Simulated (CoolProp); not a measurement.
Vapour-liquid equilibrium of R134a (1) + CF3OCH3 (HFE-143m) (2) at 281.8 K; x and y are mole fractions of (1).

The numbers come from the multi-fluid Helmholtz-energy mixture model, Tillner-Roth 1994 and Akasaka 2012; pair parameters Bell 2016 in CoolProp.

```tsv
x	bubble pressure (MPa)	y at the bubble point	dew pressure at overall composition x (MPa)	liquid density (mol/L)
0.05	0.3492	0.059	0.3486	11.48
0.15	0.3564	0.172	0.3550	11.56
0.25	0.3629	0.279	0.3612	11.65
0.35	0.3689	0.382	0.3671	11.74
0.45	0.3743	0.481	0.3727	11.84
0.55	0.3792	0.578	0.3778	11.93
0.65	0.3837	0.673	0.3826	12.03
0.75	0.3877	0.767	0.3870	12.14
0.85	0.3914	0.860	0.3910	12.24
0.95	0.3947	0.953	0.3946	12.35
```

No azeotrope shows between x = 0.05 and 0.95.

The pair parameters rest on a limited set of measurements; away from them the model extrapolates.
